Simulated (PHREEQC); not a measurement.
Synthetic water in mmol/kgw, 20 °C, pH 2.37, pe 10.8:

```tsv
constituent	mmol/kgw
Na	31.8
K	3.72
Ca	4.7
Mg	10.2
Cl	4.58
S(6)	35.2
Br	0.0991
Li	0.14
Sr	0.458
Zn	0.0707
```

Valence states are taken as typed.

All values are PHREEQC results (ion-association model, phreeqc.dat), not measurements.

| quantity | before | after |
|---|---|---|
| ionic strength (mol/kgw) | 0.0888 | 0.203 |
| SO4-2 (mol/kgw) | 0.0230 | 0.0811 |
| Mg+2 (mol/kgw) | 0.00579 | 0.00391 |
| MgSO4 (mol/kgw) | 0.00441 | 0.00629 |
| HSO4- (mol/kgw) | 0.00423 | 0.0118 |
| Ca+2 (mol/kgw) | 0.00288 | 0.00204 |
| SI of Gypsum (CaSO4:2H2O) | -0.40 | -0.23 |
| SI of Celestite (SrSO4) | +0.64 | +0.81 |

Question: Name the change that produced these shifts.
A) S(6) from 35.2 to 106 mmol/kgw
B) temperature from 20 to 70 °C at the same typed pH
C) Br from 0.0991 to 0.297 mmol/kgw

Answer: A, S(6) from 35.2 to 106 mmol/kgw

No solid was allowed to form. Some of these states are supersaturated (in Celestite, for instance).
